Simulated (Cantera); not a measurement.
Feed: 1 mol Si(CH3)4, 0.017 mol CH4, 17 mol H2.

Cantera equilibrium calculation (NASA polynomials, part measured and part estimated; ideal gas, pure solids and liquids). Candidate condensed phases: C, C6H6, C7H8, C8H18, Si, SiC; 87 gas species. The numbers say what is thermodynamically allowed, not how fast it happens.

Problem. What condenses at these points (T in °C, P in Pa): (2027, 14000); (2052, 1900); (2177, 720); (2102, 37000); (2077, 720)?

Solution. 
| T (°C) | P in Pa | condensed phases | Si condensed (%) |
|---|---|---|---|
| 2027 | 14000 | C + SiC | 96.6 |
| 2052 | 1900 | C + SiC | 68.4 |
| 2177 | 720 | C | 0.0 |
| 2102 | 37000 | C + SiC | 96.6 |
| 2077 | 720 | C | 0.0 |
